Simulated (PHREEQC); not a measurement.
Part of a PHREEQC output (ion-association model, phreeqc.dat) (species under 1e-09 mol/kgw left out):

```
Initial solution 1.

-----------------------------Solution composition------------------------------

	Elements           Molality       Moles

	Al                8.200e-04   8.200e-04
	Cl                1.600e-03   1.600e-03
	Mn(2)             5.100e-03   5.100e-03
	S(6)              6.330e-03   6.330e-03

----------------------------Description of solution----------------------------

                                       pH  =   2.942      Charge balance
                                       pe  =   4.000
    Specific Conductance (µS/cm,  25°C)  = 1470
                        Density (g/cm³)  =   0.99797
                               Volume (L)  =   1.00301
                        Activity of water  =   1.000
                 Ionic strength (mol/kgw)  =   1.931e-02
                       Mass of water (kg)  =   1.000e+00
                 Total alkalinity (eq/kg)  =  -1.600e-03
                       Temperature (°C)  =  25.00
                  Electrical balance (eq)  =   2.396e-15
 Percent error, 100*(Cat-|An|)/(Cat+|An|)  =   0.00
                               Iterations  =  11
                                  Total H  = 1.110140e+02
                                  Total O  = 5.553154e+01

----------------------------Distribution of species----------------------------

                                               Log       Log       Log    mole V
   Species          Molality    Activity  Molality  Activity     Gamma  cm³/mol

   H+              1.282e-03   1.142e-03    -2.892    -2.942    -0.050      0.00
   H2O             5.551e+01   9.998e-01     1.744    -0.000     0.000     18.07
Al            8.200e-04
   AlSO4+          5.884e-04   5.139e-04    -3.230    -3.289    -0.059     (0)
   Al+3            1.840e-04   6.496e-05    -3.735    -4.187    -0.452    -41.69
   Al(SO4)2-       4.655e-05   4.065e-05    -4.332    -4.391    -0.059     (0)
   AlOH+2          9.535e-07   5.648e-07    -6.021    -6.248    -0.227    -27.45
   AlHSO4+2        8.986e-08   5.205e-08    -7.046    -7.284    -0.237     (0)
   Al(OH)2+        4.416e-09   3.874e-09    -8.355    -8.412    -0.057     (0)
Cl            1.600e-03
   Cl-             1.585e-03   1.379e-03    -2.800    -2.861    -0.060     18.18
   MnCl+           1.544e-05   1.352e-05    -4.811    -4.869    -0.058     -3.01
   MnCl2           8.099e-09   8.135e-09    -8.092    -8.090     0.002     85.89
Mn(2)         5.100e-03
   Mn+2            4.018e-03   2.407e-03    -2.396    -2.618    -0.223    -19.42
   MnSO4           1.066e-03   1.071e-03    -2.972    -2.970     0.002     22.54
   MnCl+           1.544e-05   1.352e-05    -4.811    -4.869    -0.058     -3.01
   MnCl2           8.099e-09   8.135e-09    -8.092    -8.090     0.002     85.89
S(6)          6.330e-03
   SO4-2           4.264e-03   2.502e-03    -2.370    -2.602    -0.232     14.92
   MnSO4           1.066e-03   1.071e-03    -2.972    -2.970     0.002     22.54
   AlSO4+          5.884e-04   5.139e-04    -3.230    -3.289    -0.059     (0)
   HSO4-           3.185e-04   2.778e-04    -3.497    -3.556    -0.059     40.38
   Al(SO4)2-       4.655e-05   4.065e-05    -4.332    -4.391    -0.059     (0)
   AlHSO4+2        8.986e-08   5.205e-08    -7.046    -7.284    -0.237     (0)

------------------------------Saturation indices-------------------------------

  Phase               SI** log IAP   log K(298 K,   1 atm)

  Al(OH)3(a)       -6.16      4.64   10.80  Al(OH)3
  Gibbsite         -3.47      4.64    8.11  Al(OH)3
  H2(g)           -13.93    -17.03   -3.10  H2
  H2O(g)           -1.50     -0.00    1.50  H2O
  Hausmannite     -37.35     23.68   61.03  Mn3O4
  Manganite       -15.13     10.21   25.34  MnOOH
  O2(g)           -55.42    -58.31   -2.89  O2
  Pyrochroite     -11.93      3.27   15.20  Mn(OH)2
  Pyrolusite      -24.23     17.15   41.38  MnO2:H2O

**For a gas, SI = log10(fugacity). Fugacity = pressure * phi / 1 atm.
  For ideal gases, phi = 1.
```

What share of the Al does its main species hold, and what mean charge does dissolved Al carry?

AlSO4+ holds 72 % of the Al; over all its species the charge per Al is 1.34.

This is a speciation only: nothing precipitates in the calculation. Rows of some solids may be left out of the saturation table. The pe isn't typed and stays at its default of 4, so the indices of metals, sulfur and redox gases mean little. The printed conductance leaves out ions that have no diffusion coefficient in the database.
